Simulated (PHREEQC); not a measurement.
Part of a PHREEQC output (ion-association model, phreeqc.dat) (species under 1e-09 mol/kgw left out):

```
Initial solution 1.

-----------------------------Solution composition------------------------------

	Elements           Molality       Moles

	F                 5.520e-02   5.520e-02
	Na                1.200e-03   1.200e-03

----------------------------Description of solution----------------------------

                                       pH  =   2.235      Charge balance
                                       pe  =   4.000
    Specific Conductance (µS/cm,  20°C)  = 2185
                        Density (g/cm³)  =   0.99875
                               Volume (L)  =   1.00238
                        Activity of water  =   0.999
                 Ionic strength (mol/kgw)  =   7.505e-03
                       Mass of water (kg)  =   1.000e+00
                 Total alkalinity (eq/kg)  =  -5.400e-02
                       Temperature (°C)  =  20.00
                  Electrical balance (eq)  =  -1.849e-13
 Percent error, 100*(Cat-|An|)/(Cat+|An|)  =  -0.00
                               Iterations  =   8
                                  Total H  = 1.110664e+02
                                  Total O  = 5.550622e+01

----------------------------Distribution of species----------------------------

                                               Log       Log       Log    mole V
   Species          Molality    Activity  Molality  Activity     Gamma  cm³/mol

   H+              6.308e-03   5.821e-03    -2.200    -2.235    -0.035      0.00
   H2O             5.551e+01   9.990e-01     1.744    -0.000     0.000     18.05
F             5.520e-02
   HF              4.659e-02   4.667e-02    -1.332    -1.331     0.001     12.26
   F-              6.406e-03   5.844e-03    -2.193    -2.233    -0.040     -1.34
   HF2-            1.098e-03   1.004e-03    -2.959    -2.998    -0.039     21.86
   NaF             3.674e-06   3.681e-06    -5.435    -5.434     0.001      7.06
Na            1.200e-03
   Na+             1.196e-03   1.094e-03    -2.922    -2.961    -0.039     -1.68
   NaF             3.674e-06   3.681e-06    -5.435    -5.434     0.001      7.06

------------------------------Saturation indices-------------------------------

  Phase               SI** log IAP   log K(293 K,   1 atm)

  H2(g)           -12.51    -15.60   -3.09  H2
  H2O(g)           -1.63     -0.00    1.63  H2O
  O2(g)           -59.97    -62.83   -2.85  O2

**For a gas, SI = log10(fugacity). Fugacity = pressure * phi / 1 atm.
  For ideal gases, phi = 1.
```

**Question.** What share of the F does its main species hold, and what mean charge does dissolved F carry?

**Answer.** HF holds 84 % of the F; over all its species the charge per F is -0.14.

No solid was allowed to form. Rows of some solids may be left out of the saturation table. The pe isn't typed and stays at its default of 4, so the indices of metals, sulfur and redox gases mean little. The printed conductance leaves out ions that have no diffusion coefficient in the database.
